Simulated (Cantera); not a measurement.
Standard-state values (1 bar) from the NASA 1993 polynomials, evaluated with Cantera. Values are per mole of reaction as written; species without (g) are pure solids or liquids, kept so even where they would boil at 1 bar.

N₂(g) + Li₂O ⇌ 2 Li(g) + N₂O(g)

| T (K) | ΔH° (kJ) | ΔS° (J/K) | ΔG° (kJ) | log10 K |
|---|---|---|---|---|
| 823 | 992.3 | 256.5 | 781.2 | -49.58 |
| 923 | 990.4 | 254.3 | 755.7 | -42.76 |
| 1023 | 987.9 | 252.2 | 729.9 | -37.27 |
| 1123 | 985.5 | 250.0 | 704.8 | -32.78 |
| 1223 | 982.9 | 247.8 | 679.9 | -29.04 |
| 1323 | 980.2 | 245.6 | 655.3 | -25.87 |
| 1423 | 977.3 | 243.5 | 630.8 | -23.16 |
| 1523 | (withheld) | (withheld) | (withheld) | (withheld) |
| 1623 | 971.1 | 239.4 | 582.5 | -18.75 |
| 1723 | (withheld) | (withheld) | (withheld) | (withheld) |
| 1823 | 964.6 | 235.6 | 535.0 | -15.33 |

Problem. What belongs in the gaps?

Solution. 
- 1523, ΔH° (kJ): 974.2
- 1523, ΔS° (J/K): 241.4
- 1523, ΔG° (kJ): 606.6
- 1523, log10 K: -20.80
- 1723, ΔH° (kJ): 967.9
- 1723, ΔS° (J/K): 237.5
- 1723, ΔG° (kJ): 558.7
- 1723, log10 K: -16.94
